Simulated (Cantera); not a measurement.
What does this Cantera script print?

```python
import numpy as np
import cantera as ct

gas = ct.Solution("gri30.yaml")
gas.TPX = 1500, 1000000, {'C2H6': 0.0087, 'O2': 0.021, 'N2': 1}
reactor = ct.IdealGasConstPressureReactor(gas, energy="off", clone=False)
net = ct.ReactorNet([reactor])
net.rtol, net.atol = 1e-08, 1e-18
show = ['C2H6', 'O2', 'NO', 'H2O', 'HCN', 'NO2']
times = np.geomspace(0.0002, 20, 12)

steps = ct.SolutionArray(gas, extra=["t"])
rows = []
print(f"{'t/s':>10s}{'T/K':>9s}{'P/Pa':>11s}" + "".join(f"{s:>11s}" for s in show))
for t in times:
    while net.time < t:
        t_next = net.step()
        steps.append(gas.state, t=t_next)
    rows.append([np.interp(t, steps.t, y) for y in (steps.T, steps.P, *steps(*show).X.T)])
    print(f"{t:10.3e}{rows[-1][0]:9.1f}{rows[-1][1]:11.4g}" + "".join(f"{x:11.3e}" for x in rows[-1][2:]))
rate = np.gradient(steps.T, steps.t)
print("integrator steps:", len(steps.t))
if steps.T.max() > steps.T[0] + 200:
    print(f"time of steepest temperature rise: {steps.t[rate.argmax()]:.4e} s")
gas.TPX = 1500, 1000000, {'C2H6': 0.0087, 'O2': 0.021, 'N2': 1}
gas.equilibrate("TP")
print(f"equilibrium (TP): T = {gas.T:.1f} K  " + "  ".join(f"{s} {gas[s].X[0]:.3e}" for s in show))
```

Result:

```
       t/s      T/K       P/Pa       C2H6         O2         NO        H2O        HCN        NO2
 2.000e-04   1500.0      1e+06  1.829e-05  4.127e-03  2.290e-07  1.575e-02  5.587e-07  7.951e-10
 5.696e-04   1500.0      1e+06  5.038e-06  1.347e-03  3.268e-07  1.887e-02  7.531e-07  6.643e-10
 1.622e-03   1500.0      1e+06  1.877e-06  4.255e-04  3.371e-07  1.964e-02  7.788e-07  4.125e-10
 4.620e-03   1500.0      1e+06  6.216e-07  1.430e-04  3.140e-07  1.960e-02  7.749e-07  1.881e-10
 1.316e-02   1500.0      1e+06  1.578e-07  4.610e-05  2.872e-07  1.933e-02  7.715e-07  6.485e-11
 3.748e-02   1500.0      1e+06  4.288e-08  1.180e-05  2.569e-07  1.897e-02  7.694e-07  1.522e-11
 1.067e-01   1500.0      1e+06  2.173e-08  1.103e-06  2.091e-07  1.843e-02  7.672e-07  1.175e-12
 3.040e-01   1500.0      1e+06  1.720e-08  2.219e-09  1.166e-07  1.756e-02  7.606e-07  7.528e-15
 8.658e-01   1500.0      1e+06  1.417e-08  1.509e-12  2.070e-08  1.676e-02  7.347e-07  9.669e-16
 2.466e+00   1500.0      1e+06  1.125e-08  1.442e-12  6.095e-09  1.658e-02  6.584e-07  2.760e-16
 7.022e+00   1500.0      1e+06  6.729e-09  1.418e-12  7.215e-09  1.655e-02  4.843e-07  3.220e-16
 2.000e+01   1500.0      1e+06  1.936e-09  1.378e-12  8.843e-09  1.650e-02  2.151e-07  3.857e-16
integrator steps: 2399
equilibrium (TP): T = 1500.0 K  C2H6 9.734e-21  O2 1.344e-12  NO 3.430e-09  H2O 1.646e-02  HCN 1.132e-08  NO2 1.465e-16
```

Computed with Cantera and GRI-Mech 3.0 (53 species, 325 reactions). The temperature is held fixed by assumption; the heat of reaction is taken as removed at once.
